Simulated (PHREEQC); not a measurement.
**Nickel, zinc or cadmium bath: speciation**

Dissolve 0.39 mol NiSO4 and 0.013 mol Na2SO4 per kg of water at 25 °C. Closed to the air; pH follows from the charge balance.

Model: ion-association model, wateq4f.dat, run in PHREEQC.

**Question.** Give the saturation index SI = log(IAP/K) of Morenosite (NiSO4:7H2O), Mirabilite (Na2SO4:10H2O), Ni4(OH)6SO4 (Ni4(OH)6SO4), Ni(OH)2 (Ni(OH)2), before anything precipitates. Which could form?

**Answer.** Morenosite -0.52; Mirabilite -4.05; Ni4(OH)6SO4 -3.39; Ni(OH)2 -0.31. All of them are undersaturated. (pH 5.91.)

A positive SI says that a solid can form, not how fast.
